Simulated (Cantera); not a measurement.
Cantera with NASA thermochemical tables; ideal gases at 1 bar, condensed phases pure. Values are per mole of reaction as written; species without (g) are pure solids or liquids, kept so even where they would boil at 1 bar.

Problem. Between 300 and 673 K, where is each reaction favourable under standard conditions?
- 0.6667 Cr + O₂(g) ⇌ 0.6667 CrO₃(g)
- 4 Al + O₂(g) ⇌ 2 Al₂O(g)
- 1.143 Ti + O₂(g) ⇌ 0.2857 Ti₄O₇

Solution. 
- 0.6667 Cr + O₂(g) ⇌ 0.6667 CrO₃(g): ΔG° is -182 kJ at 300 K and -165 kJ at 673 K; it stays negative (K > 1). ΔH° is -197 kJ and ΔS° -47 J/K at 673 K.
- 4 Al + O₂(g) ⇌ 2 Al₂O(g): ΔG° is -346 kJ at 300 K and -412 kJ at 673 K; it stays negative (K > 1). ΔH° is -300 kJ and ΔS° 166 J/K at 673 K.
- 1.143 Ti + O₂(g) ⇌ 0.2857 Ti₄O₇: ΔG° is -918 kJ at 300 K and -851 kJ at 673 K; it stays negative (K > 1). ΔH° is -969 kJ and ΔS° -176 J/K at 673 K.
